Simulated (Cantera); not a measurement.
A perfectly stirred reactor is fed with C₂H₄ : O₂ : N₂ = 1 : 3.23 : 12.1 (molar parts), at 730000 Pa; it is adiabatic with a 375 K inlet, and is followed from long to short residence time, starting on the burning branch (τ in s: 0.4, 0.15, 0.057, 0.021, 0.008, 0.003, 0.0011, 0.00043, 0.00016, 6e-05, 2.3e-05).

Detailed kinetics in Cantera: GRI-Mech 3.0 (53 species, 325 reactions). GRI-Mech 3.0 was tuned for natural gas; its chemistry of ethylene as a main component is partial and can be far from experiment.

x: mole fraction; the columns are a selection and need not sum to one.

```tsv
τ (s)	T (K)	x C₂H₄	x O₂	x CH₃	x HO₂	x C₂H₂
0.40	2411	5.51e-8	0.0151	9.46e-9	2.80e-6	8.64e-8
0.15	2411	?	0.0152	?	2.83e-6	?
0.057	2412	3.78e-7	0.0156	6.51e-8	2.90e-6	5.80e-7
0.021	2411	9.95e-7	0.0161	1.71e-7	3.04e-6	1.48e-6
0.0080	2407	2.48e-6	0.0169	4.25e-7	3.27e-6	3.49e-6
0.0030	2394	?	0.0181	?	?	?
0.0011	2367	1.39e-5	0.0198	2.31e-6	4.82e-6	1.48e-5
0.00043	2323	2.84e-5	0.0223	4.66e-6	7.05e-6	2.47e-5
0.00016	2256	5.86e-5	0.0258	9.59e-6	1.19e-5	4.03e-5
6.0e-5	2170	0.000124	0.0303	2.03e-5	2.14e-5	6.78e-5
2.3e-5	2060	0.000293	0.0368	4.63e-5	3.99e-5	0.000126
```

### Question
Some entries are withheld; supply them.

### Answer

- 0.15, x C₂H₄: 1.46e-7
- 0.15, x CH₃: 2.51e-8
- 0.15, x C₂H₂: 2.27e-7
- 0.0030, x C₂H₄: 6.02e-6
- 0.0030, x CH₃: 1.02e-6
- 0.0030, x HO₂: 3.74e-6
- 0.0030, x C₂H₂: 7.63e-6
